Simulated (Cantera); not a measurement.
A Cantera script and what it prints.

```python
import numpy as np
import cantera as ct

gas_names = """
    NO2
""".split()
cond_names = """
    ZrO2(a) ZrO2(b) ZrO2(L) ZrN(s) ZrN(L) Zr(a) Zr(b) Zr(L)
""".split()


# ... load() reads the species with a 1 bar reference pressure and builds the phases ...
species = {s.name: s for s in load("nasa_gas.yaml", gas_names) + load("nasa_condensed.yaml", cond_names)}
# Each term lists the table entries of one substance; the one whose range holds T is used.
reactions = {
    'ZrO2 + ZrN = 2 Zr + NO2(g)':
        [(-1, ['ZrO2(a)', 'ZrO2(b)', 'ZrO2(L)']), (-1, ['ZrN(s)', 'ZrN(L)']), (2, ['Zr(a)', 'Zr(b)', 'Zr(L)']), (1, ['NO2'])],
}


def pick(names, T):
    return next(species[n] for n in names if species[n].thermo.min_temp <= T <= species[n].thermo.max_temp)


results = []
for label, terms in reactions.items():
    print(label)
    print("     T/K   dH/kJ  dS/(J/K)   dG/kJ   log10 K")
    for T in [300, 1350, 1425, 1500, 1575, 1650, 1725, 1800, 1875, 1950, 2025]:
        used = [(nu, pick(names, T)) for nu, names in terms]
        dH = sum(nu * s.thermo.h(T) for nu, s in used) / 1e6
        dS = sum(nu * s.thermo.s(T) for nu, s in used) / 1e3
        dG = dH - T * dS / 1e3
        logK = -dG * 1e6 / (ct.gas_constant * T * np.log(10))
        results.append((label, T, dH, dS, dG, logK, [s.name for _, s in used]))
        print(f"{T:8g} {dH:8.1f} {dS:8.1f} {dG:8.1f} {logK:8.2f}")
```

Result:

```
ZrO2 + ZrN = 2 Zr + NO2(g)
     T/K   dH/kJ  dS/(J/K)   dG/kJ   log10 K
     300   1496.9    228.5   1428.3  -248.69
    1350   1487.6    211.3   1202.3   -46.52
    1425   1486.0    210.2   1186.4   -43.49
    1500   1478.6    205.2   1170.8   -40.77
    1575   1477.5    204.5   1155.4   -38.32
    1650   1476.5    203.8   1140.1   -36.09
    1725   1475.5    203.3   1124.9   -34.06
    1800   1474.6    202.8   1109.6   -32.20
    1875   1473.8    202.3   1094.5   -30.49
    1950   1473.1    202.0   1079.3   -28.91
    2025   1472.5    201.7   1064.2   -27.45
```

Source: NASA polynomial tables (part measured, part estimated), evaluated in Cantera. ZrN: taken at fixed stoichiometry. Condensed species are held in their standard states even where they would react or evaporate.
